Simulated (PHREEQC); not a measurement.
A solution holds 4.2 mol NaCl and 0.12 mol KCl per kg of water, at 28 °C. Closed to the air; pH follows from the charge balance.

The numbers come from PHREEQC with the Pitzer model, pitzer.dat.

Task: Give the saturation index SI = log(IAP/K) of Halite (NaCl), Sylvite (KCl), before anything precipitates. Which could form?

Result: Halite -0.51; Sylvite -1.60. All of them are undersaturated.
